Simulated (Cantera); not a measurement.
Input: 1 mol Ti(NMe2)4, 0.14 mol NH3, 10 mol N2, at 130 Pa.

Cantera equilibrium calculation (NASA polynomials, part measured and part estimated; ideal gas, pure solids and liquids). Candidate condensed phases: C, C6H6, C7H8, C8H18, Ti, TiC, TiN; 93 gas species. The feed counts by its element totals alone. TiN, TiC: taken at fixed stoichiometry. Condensed phases not in the tables: solid solutions among these carbides, nitrides and lower oxides. Equilibrium is a limit: real reactors are often held back by kinetics, nucleation or transport.

log p: log10 of the partial pressure in bar; n: condensed amount in mol.

```json
[
 {"T (K)": "1075", "log p H2": "-3.18", "log p N2": "-3.20", "log p H": "-9.42", "log p HCN": "-7.99", "log p HNC": "[?]", "n C(graphite)": "8.00", "n TiN(s)": "1.00", "n TiC(s)": "0"},
 {"T (K)": "1175", "log p H2": "-3.18", "log p N2": "-3.20", "log p H": "-8.50", "log p HCN": "-7.44", "log p HNC": "[?]", "n C(graphite)": "8.00", "n TiN(s)": "1.00", "n TiC(s)": "0"},
 {"T (K)": "1275", "log p H2": "-3.18", "log p N2": "-3.20", "log p H": "-7.72", "log p HCN": "-6.98", "log p HNC": "[?]", "n C(graphite)": "8.00", "n TiN(s)": "1.00", "n TiC(s)": "0"},
 {"T (K)": "1375", "log p H2": "-3.18", "log p N2": "-3.19", "log p H": "-7.06", "log p HCN": "-6.58", "log p HNC": "[?]", "n C(graphite)": "6.99", "n TiN(s)": "0", "n TiC(s)": "1.00"},
 {"T (K)": "1475", "log p H2": "-3.18", "log p N2": "-3.19", "log p H": "-6.48", "log p HCN": "-6.24", "log p HNC": "[?]", "n C(graphite)": "6.99", "n TiN(s)": "0", "n TiC(s)": "1.00"},
 {"T (K)": "1575", "log p H2": "-3.19", "log p N2": "-3.19", "log p H": "-5.97", "log p HCN": "-5.95", "log p HNC": "[?]", "n C(graphite)": "6.98", "n TiN(s)": "0", "n TiC(s)": "1.00"},
 {"T (K)": "1675", "log p H2": "-3.19", "log p N2": "-3.19", "log p H": "-5.53", "log p HCN": "-5.69", "log p HNC": "[?]", "n C(graphite)": "6.96", "n TiN(s)": "0", "n TiC(s)": "1.00"},
 {"T (K)": "1775", "log p H2": "-3.19", "log p N2": "-3.19", "log p H": "-5.13", "log p HCN": "-5.46", "log p HNC": "[?]", "n C(graphite)": "6.93", "n TiN(s)": "0", "n TiC(s)": "1.00"},
 {"T (K)": "1875", "log p H2": "-3.20", "log p N2": "-3.19", "log p H": "-4.78", "log p HCN": "-5.25", "log p HNC": "[?]", "n C(graphite)": "6.88", "n TiN(s)": "0", "n TiC(s)": "1.000"},
 {"T (K)": "1975", "log p H2": "-3.21", "log p N2": "-3.20", "log p H": "-4.47", "log p HCN": "-5.08", "log p HNC": "[?]", "n C(graphite)": "6.82", "n TiN(s)": "0", "n TiC(s)": "1.000"},
 {"T (K)": "2075", "log p H2": "-3.22", "log p N2": "-3.21", "log p H": "-4.19", "log p HCN": "-4.92", "log p HNC": "[?]", "n C(graphite)": "6.73", "n TiN(s)": "0", "n TiC(s)": "1.000"}
]
```

Q: Complete the blanks.

A: 
- 1075, log p HNC: -10.60
- 1175, log p HNC: -9.80
- 1275, log p HNC: -9.12
- 1375, log p HNC: -8.55
- 1475, log p HNC: -8.05
- 1575, log p HNC: -7.62
- 1675, log p HNC: -7.24
- 1775, log p HNC: -6.90
- 1875, log p HNC: -6.60
- 1975, log p HNC: -6.34
- 2075, log p HNC: -6.11
